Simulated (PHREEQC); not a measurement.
KOH is added in steps, without added water, to 1 kg of water holding 32 mmol/kgw CdCl2, 4.1 mmol/kgw KCl and 35 mmol/kgw MnSO4, at 82 °C. The system is closed to oxygen. CO2 from the air is kept out. Nothing may precipitate in this run.

Base run: PHREEQC, ion-association model, wateq4f.dat. Each further column changes one thing. The table gives MnOH+ (mol/kgw).

| KOH added (mol) | base | Davies equation for every ion | metal-ligand complexes left out | all activity coefficients set to 1 |
|---|---|---|---|---|
| 0 | 3.78e-6 | 3.65e-6 | ? | 3.52e-6 |
| 0.00855 | 0.00291 | 0.00282 | ? | 0.00271 |
| 0.01568 | 0.00563 | 0.00549 | ? | 0.00516 |
| 0.02423 | 0.00926 | 0.00907 | ? | 0.00843 |
| 0.03277 | 0.0133 | 0.0131 | 0.0139 | 0.0121 |
| 0.04133 | 0.0176 | 0.0174 | ? | 0.0163 |
| 0.04845 | 0.0213 | 0.0211 | ? | 0.0200 |
| 0.057 | 0.0255 | 0.0254 | ? | 0.0245 |

Some entries are withheld; supply them.


- 0, metal-ligand complexes left out: 5.53e-6
- 0.00855, metal-ligand complexes left out: 0.00276
- 0.01568, metal-ligand complexes left out: 0.00561
- 0.02423, metal-ligand complexes left out: 0.00956
- 0.04133, metal-ligand complexes left out: 0.0186
- 0.04845, metal-ligand complexes left out: 0.0225
- 0.057, metal-ligand complexes left out: 0.0270

In at least one series the solution becomes supersaturated in solids that the run did not let form, among them Pyrochroite, Cd(OH)2, CdOHCl. Constants without temperature data keep their 25 °C values here.
